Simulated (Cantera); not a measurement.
Input: 1 mol TiN, 4.8 mol H2, equilibrated at 1.60 mbar.

Equilibrium computed with Cantera from the NASA thermochemical tables; the gas is ideal and each condensed phase is pure. Candidate condensed phases: Ti, TiN; 10 gas species. TiN: taken at fixed stoichiometry. Equilibrium is a limit: real reactors are often held back by kinetics, nucleation or transport. All values below are at 1525 K.

Base state: H2 0.999, H 0.000591 (mole fractions); condensed: TiN(s).

### Question
What changes in the equilibrium state with this change: pressure from 1.60 mbar to 33.0 Pa?

### Answer
| species | before | after |
|---|---|---|
| H2 | 0.999 | 0.999 |
| H | 0.000591 | 0.00130 |
| TiN(s), mol | 1.00 | 1.000 |
